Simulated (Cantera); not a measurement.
## Dilute partial oxidation

An isothermal, constant-pressure homogeneous reactor starts with C₂H₄ : O₂ : N₂ = 0.0026 : 0.002 : 1 (molar parts), at 998 K and 11.0 bar.

Cantera simulation using GRI-Mech 3.0 (53 species, 325 reactions); the numbers are that mechanism's predictions, not measurements. GRI-Mech 3.0 was tuned for natural gas; its chemistry of ethylene as a main component is partial and can be far from experiment. Below about 1000 K GRI-Mech 3.0 lacks low-temperature oxidation paths.

```
t (s)      x C₂H₄      x O₂     x HO₂    x N₂O     x HCO     x CH₄    x H₂O₂
--------  -------  --------  --------  -------  --------  --------  --------
8.00e-6   0.00259   0.00199    <1e-12   <1e-12    <1e-12    <1e-12    <1e-12
2.73e-5   0.00259   0.00199    <1e-12   <1e-12    <1e-12    <1e-12    <1e-12
9.32e-5   0.00259   0.00199    <1e-12   <1e-12    <1e-12    <1e-12    <1e-12
0.000318  0.00259   0.00199    <1e-12   <1e-12    <1e-12    <1e-12    <1e-12
0.00109   0.00259   0.00199    <1e-12   <1e-12    <1e-12    <1e-12    <1e-12
0.00371   0.00259   0.00199    <1e-12   <1e-12    <1e-12    <1e-12    <1e-12
0.0126    0.00259   0.00199    <1e-12   <1e-12    <1e-12    <1e-12    <1e-12
0.0432    0.00259   0.00199    <1e-12   <1e-12    <1e-12    <1e-12    <1e-12
0.147     0.00259   0.00199  6.38e-12   <1e-12    <1e-12  1.67e-12    <1e-12
0.503     0.00259   0.00199   1.11e-9   <1e-12    <1e-12  3.37e-10    <1e-12
1.72      0.00116   3.21e-6   2.91e-9  3.21e-9  2.97e-12  0.000194  7.70e-11
5.86      0.00114   1.75e-7  6.41e-11  2.95e-9    <1e-12  0.000229    <1e-12
20.0      0.00111  5.84e-10    <1e-12  2.22e-9    <1e-12  0.000258    <1e-12
```
x: mole fraction; the columns are a selection and need not sum to one.

Equilibrium at this temperature and pressure: C₂H₄ 8.86e-7, O₂ <1e-12, HO₂ <1e-12, N₂O <1e-12, HCO <1e-12, CH₄ 0.00113, H₂O₂ <1e-12 (gas phase only).
